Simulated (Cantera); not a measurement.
A closed system holds: 1 mol Ti, 61 mol N₂, 27 mol H₂, held at 2150 K and 1330 Pa.

Method: chemical equilibrium by Gibbs-energy minimisation in Cantera with the NASA 1993 tables (ideal gas, pure condensed phases). Candidate condensed phases: Ti, TiN; 10 gas species. TiN: taken at fixed stoichiometry. Kinetics and transport are ignored.

Base state: N₂ 0.685, H₂ 0.296, H 0.0199, Ti 2.70e-5 (mole fractions); condensed: TiN(s).

What changes in the equilibrium state with this change: temperature from 2150 K to 1950 K?


| species | before | after |
|---|---|---|
| N₂ | 0.685 | 0.690 |
| H₂ | 0.296 | 0.305 |
| H | 0.0199 | 0.00548 |
| Ti | 2.70e-5 | 2.96e-7 |
| TiN(s), mol | 0.998 | 1.000 |

What changes in the equilibrium state with this change: temperature from 2150 K to 1700 K?


```json
[
 {"species": "N₂", "before": "0.685", "after": "0.691"},
 {"species": "H₂", "before": "0.296", "after": "0.308"},
 {"species": "H", "before": "0.0199", "after": "0.000708"},
 {"species": "Ti", "before": "2.70e-5", "after": "<1e-9"},
 {"species": "TiN(s), mol", "before": "0.998", "after": "1.00"}
]
```

What changes in the equilibrium state with this change: Ti replaced by TiCl₄?


| species | before | after |
|---|---|---|
| N₂ | 0.685 | 0.669 |
| H₂ | 0.296 | 0.269 |
| HCl | 0 | 0.0397 |
| H | 0.0199 | 0.0189 |
| TiCl₂ | 0 | 0.000933 |
| Cl | 0 | 0.00205 |
| TiCl | 0 | 0.000235 |
| TiCl₃ | 0 | 0.000100 |
| Ti | 2.70e-5 | 2.74e-5 |
| TiN(s), mol | 0.998 | 0.883 |
The tables' values for TiCl₂ are old estimates; treat these amounts as uncertain. Further candidate phases: NH₄Cl, TiCl₂, TiCl₃, TiCl₄.
